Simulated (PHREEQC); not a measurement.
Part of a PHREEQC output (ion-association model, phreeqc.dat) (species under 1e-09 mol/kgw left out):

```
Initial solution 1.

-----------------------------Solution composition------------------------------

	Elements           Molality       Moles

	Ca                2.600e-03   2.600e-03
	Cl                5.200e-03   5.200e-03
	Mn(2)             1.300e-02   1.300e-02
	N(5)              3.400e-02   3.400e-02
	S(6)              1.300e-02   1.300e-02

----------------------------Description of solution----------------------------

                                       pH  =   1.625      Charge balance
                                       pe  =   4.000
    Specific Conductance (µS/cm,  20°C)  = 11288
                        Density (g/cm³)  =   1.00140
                               Volume (L)  =   1.00299
                        Activity of water  =   0.998
                 Ionic strength (mol/kgw)  =   7.388e-02
                       Mass of water (kg)  =   1.000e+00
                 Total alkalinity (eq/kg)  =  -3.400e-02
                       Temperature (°C)  =  20.00
                  Electrical balance (eq)  =   2.750e-10
 Percent error, 100*(Cat-|An|)/(Cat+|An|)  =   0.00
                               Iterations  =   8
                                  Total H  = 1.110464e+02
                                  Total O  = 5.566022e+01

----------------------------Distribution of species----------------------------

                                               Log       Log       Log    mole V
   Species          Molality    Activity  Molality  Activity     Gamma  cm³/mol

   H+              2.830e-02   2.374e-02    -1.548    -1.625    -0.076      0.00
   H2O             5.551e+01   9.984e-01     1.744    -0.001     0.000     18.05
Ca            2.600e-03
   Ca+2            2.193e-03   9.391e-04    -2.659    -3.027    -0.368    -17.61
   CaSO4           3.438e-04   3.497e-04    -3.464    -3.456     0.007      7.30
   CaHSO4+         6.367e-05   5.094e-05    -4.196    -4.293    -0.097     (0)
Cl            5.200e-03
   Cl-             5.100e-03   4.026e-03    -2.292    -2.395    -0.103     18.12
   MnCl+           1.001e-04   8.045e-05    -3.999    -4.094    -0.095     -4.30
   MnCl2           1.390e-07   1.414e-07    -6.857    -6.850     0.007     92.48
Mn(2)         1.300e-02
   Mn+2            1.119e-02   4.905e-03    -1.951    -2.309    -0.358    -18.52
   MnSO4           1.693e-03   1.722e-03    -2.771    -2.764     0.007     24.92
   MnCl+           1.001e-04   8.045e-05    -3.999    -4.094    -0.095     -4.30
   Mn(NO3)2        1.360e-05   1.383e-05    -4.867    -4.859     0.007     42.45
   MnCl2           1.390e-07   1.414e-07    -6.857    -6.850     0.007     92.48
N(5)          3.400e-02
   NO3-            3.397e-02   2.646e-02    -1.469    -1.577    -0.108     29.20
   Mn(NO3)2        1.360e-05   1.383e-05    -4.867    -4.859     0.007     42.45
S(6)          1.300e-02
   HSO4-           5.640e-03   4.512e-03    -2.249    -2.346    -0.097     40.12
   SO4-2           5.260e-03   2.176e-03    -2.279    -2.662    -0.383     14.66
   MnSO4           1.693e-03   1.722e-03    -2.771    -2.764     0.007     24.92
   CaSO4           3.438e-04   3.497e-04    -3.464    -3.456     0.007      7.30
   CaHSO4+         6.367e-05   5.094e-05    -4.196    -4.293    -0.097     (0)

------------------------------Saturation indices-------------------------------

  Phase               SI** log IAP   log K(293 K,   1 atm)

  Gypsum           -1.11     -5.69   -4.58  CaSO4:2H2O
  H2(g)           -11.29    -14.38   -3.09  H2
  H2O(g)           -1.63     -0.00    1.63  H2O
  Hausmannite     -48.22     14.07   62.29  Mn3O4
  Manganite       -18.78      6.56   25.34  MnOOH
  O2(g)           -62.41    -65.27   -2.85  O2
  Pyrochroite     -14.26      0.94   15.20  Mn(OH)2
  Pyrolusite      -30.01     12.19   42.19  MnO2:H2O

**For a gas, SI = log10(fugacity). Fugacity = pressure * phi / 1 atm.
  For ideal gases, phi = 1.
```

Question: What share of the S does its main species hold, and what mean charge does dissolved S carry?

Answer: HSO4- holds 43 % of the S; over all its species the charge per S is -1.24.

This is a speciation only: nothing precipitates in the calculation. Species that the database lacks are ignored. Rows of some solids may be left out of the saturation table. The pe isn't typed and stays at its default of 4, so the indices of metals, sulfur and redox gases mean little.
